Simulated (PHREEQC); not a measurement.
Dissolve 71 mmol/kgw MgCl2, 4.6 mmol/kgw Na2SO4 and 63 mmol/kgw MgSO4 at 60 °C. Closed to the air; pH follows from the charge balance.

All values are PHREEQC results (ion-association model, wateq4f.dat), not measurements.

Each row changes one thing in this solution. Precipitation was switched off in this run.

| case | pH | ionic strength (mol/kgw) | Mg+2 (mol/kgw) | MgSO4 (mol/kgw) | SO4-2 (mol/kgw) | NaSO4- (mol/kgw) | SI of Epsomite (MgSO4:7H2O) | SI of Brucite (Mg(OH)2) |
|---|---|---|---|---|---|---|---|---|
| as made | 6.04 | 0.278 | 0.0838 | 0.0502 | 0.0172 | 0.000225 | -2.09 | -4.28 |
| MgSO4 replaced by KHSO4 at the same molality | 1.57 | 0.261 | 0.0478 | 0.0232 | 0.0134 | 0.000179 | -2.43 | -13.45 |
| MgCl2 from 0.071 to 0.355 mol/kgw | 5.66 | 1.10 | 0.361 | 0.0569 | 0.0106 | 8.66e-5 | -1.99 | ? |
| diluted 100-fold with water | 6.43 | 0.00410 | 0.00117 | 0.000173 | 0.000503 | 2.11e-7 | -4.56 | ? |
| Na2SO4 from 0.0046 to 0.00506 mol/kgw | 6.04 | 0.278 | 0.0836 | 0.0504 | 0.0174 | 0.000249 | -2.08 | -4.28 |

Task: What belongs in the gaps?

Result: 
- MgCl2 from 0.071 to 0.355 mol/kgw, SI of Brucite (Mg(OH)2): -4.45
- diluted 100-fold with water, SI of Brucite (Mg(OH)2): -4.94

The ionic strength passes 0.7 mol/kgw, the rough limit of the ion-association models, in MgCl2 from 0.071 to 0.355 mol/kgw. Away from 25 °C the constants follow the database's enthalpies or fits; those with neither stay at their 25 °C values.
